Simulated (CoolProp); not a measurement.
The fluid at 293.15 K and 13.4 MPa is throttled through a valve to 4.92 MPa with no heat exchange. The same conditions are run with several fluids, on thermodynamics alone (safety and materials aside).

The numbers come from the reference Helmholtz-energy equation of state of each fluid (R1234ze(Z): Akasaka 2019; R407C: Lemmon 2003; m-xylene: Zhou 2012; decamethyltetrasiloxane (MD2M): Thol 2017; acetone: Lemmon 2006) in CoolProp. Blends and air are pseudo-pure fits.

Problem. Rank R1234ze(Z), R407C, m-xylene, decamethyltetrasiloxane (MD2M), acetone by temperature change (K), highest first.

Solution. m-xylene (+4.2), decamethyltetrasiloxane (MD2M) (+3.9), acetone (+3.1), R1234ze(Z) (+2.5), R407C (+0.7)

```tsv
fluid	final density (kg/m³)
R1234ze(Z)	1250
R407C	1180
m-xylene	864
decamethyltetrasiloxane (MD2M)	856
acetone	792
```
